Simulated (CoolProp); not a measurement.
A single-stage vapour-compression cycle with R1234ze(E): evaporating at 224.15 K (dew point), condensing at 247.15 K (bubble point), superheat 8 K, subcooling 5 K, compressor efficiency 0.6, no pressure losses. Each further row changes one setting.

Values from CoolProp's reference Helmholtz-energy equation of state, Thol 2016.

```
case                              cooling COP  pressure ratio  discharge temperature (K)  refrigerating effect (kJ/kg)  volumetric capacity (kJ/m³)
--------------------------------  -----------  --------------  -------------------------  ----------------------------  ---------------------------
as stated                                5.55            3.33                      277.1                           196                          260
evaporating temperature 229.15 K         7.38            2.50                      271.7                           199                            ?
condensing temperature 242.15 K          7.21            2.62                      268.1                           202                          268
subcooling 10 K                          5.72            3.33                      277.1                           202                          268
superheat 18 K                           5.52            3.33                          ?                             ?                          258
compressor efficiency 0.5                4.62            3.33                          ?                           196                          260
```

Question: Fill in the missing entries.

Answer: 
- evaporating temperature 229.15 K, volumetric capacity (kJ/m³): 346
- superheat 18 K, discharge temperature (K): 288.0
- superheat 18 K, refrigerating effect (kJ/kg): 203
- compressor efficiency 0.5, discharge temperature (K): 285.3
